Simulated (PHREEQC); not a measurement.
Part of a PHREEQC output (ion-association model, phreeqc.dat) (species under 1e-09 mol/kgw left out):

```
Initial solution 1.

-----------------------------Solution composition------------------------------

	Elements           Molality       Moles

	Cl                4.200e-01   4.200e-01
	Na                1.880e-03   1.880e-03
	S(6)              1.509e-01   1.509e-01
	Zn                2.100e-01   2.100e-01

----------------------------Description of solution----------------------------

                                       pH  =   0.908      Charge balance
                                       pe  =   4.000
    Specific Conductance (µS/cm,  85°C)  = 168145
                        Density (g/cm³)  =   1.00005
                               Volume (L)  =   1.04341
                        Activity of water  =   0.986
                 Ionic strength (mol/kgw)  =   5.333e-01
                       Mass of water (kg)  =   1.000e+00
                 Total alkalinity (eq/kg)  =  -3.000e-01
                       Temperature (°C)  =  85.00
                  Electrical balance (eq)  =  -2.377e-11
 Percent error, 100*(Cat-|An|)/(Cat+|An|)  =  -0.00
                               Iterations  =  12
                                  Total H  = 1.113124e+02
                                  Total O  = 5.610998e+01

----------------------------Distribution of species----------------------------

                                               Log       Log       Log    mole V
   Species          Molality    Activity  Molality  Activity     Gamma  cm³/mol

   H+              1.670e-01   1.236e-01    -0.777    -0.908    -0.131      0.00
   H2O             5.551e+01   9.865e-01     1.744    -0.006     0.000     18.60
Cl            4.200e-01
   Cl-             2.731e-01   1.672e-01    -0.564    -0.777    -0.213     18.20
   ZnCl+           9.865e-02   6.054e-02    -1.006    -1.218    -0.212     14.70
   ZnCl2           1.146e-02   1.295e-02    -1.941    -1.888     0.053     38.90
   ZnCl3-          5.343e-03   3.279e-03    -2.272    -2.484    -0.212     15.76
   ZnCl4-2         2.318e-03   4.082e-04    -2.635    -3.389    -0.754    154.54
Na            1.880e-03
   Na+             1.858e-03   1.267e-03    -2.731    -2.897    -0.166      0.89
   NaSO4-          2.180e-05   1.438e-05    -4.662    -4.842    -0.181     16.36
S(6)          1.509e-01
   HSO4-           1.330e-01   9.382e-02    -0.876    -1.028    -0.151     42.26
   SO4-2           9.841e-03   1.650e-03    -2.007    -2.783    -0.776     19.27
   ZnSO4           7.471e-03   8.447e-03    -2.127    -2.073     0.053     16.55
   Zn(SO4)2-2      3.112e-04   7.711e-05    -3.507    -4.113    -0.606     15.27
   NaSO4-          2.180e-05   1.438e-05    -4.662    -4.842    -0.181     16.36
Zn            2.100e-01
   ZnCl+           9.865e-02   6.054e-02    -1.006    -1.218    -0.212     14.70
   Zn+2            8.445e-02   1.487e-02    -1.073    -1.828    -0.754    -26.59
   ZnCl2           1.146e-02   1.295e-02    -1.941    -1.888     0.053     38.90
   ZnSO4           7.471e-03   8.447e-03    -2.127    -2.073     0.053     16.55
   ZnCl3-          5.343e-03   3.279e-03    -2.272    -2.484    -0.212     15.76
   ZnCl4-2         2.318e-03   4.082e-04    -2.635    -3.389    -0.754    154.54
   Zn(SO4)2-2      3.112e-04   7.711e-05    -3.507    -4.113    -0.606     15.27
   ZnOH+           8.152e-09   5.752e-09    -8.089    -8.240    -0.151     (0)

------------------------------Saturation indices-------------------------------

  Phase               SI** log IAP   log K(358 K,   1 atm)

  H2(g)           -10.06    -13.18   -3.12  H2
  H2O(g)           -0.25     -0.01    0.25  H2O
  Halite           -5.28     -3.67    1.61  NaCl
  O2(g)           -46.80    -49.91   -3.11  O2
  Zn(OH)2(e)      -11.52     -0.02   11.50  Zn(OH)2

**For a gas, SI = log10(fugacity). Fugacity = pressure * phi / 1 atm.
  For ideal gases, phi = 1.
```

Question: What share of the Na does its main species hold, and what mean charge does dissolved Na carry?

Answer: Na+ holds 99 % of the Na; over all its species the charge per Na is 0.98.

No solid was allowed to form. Complexes and solids missing from the database can't appear. Constants without temperature data keep their 25 °C values here. Rows of some solids may be left out of the saturation table. The pe isn't typed and stays at its default of 4, so the indices of metals, sulfur and redox gases mean little. The printed conductance leaves out ions that have no diffusion coefficient in the database. Solids whose constants lack an enthalpy keep their 25 °C log K in the table.
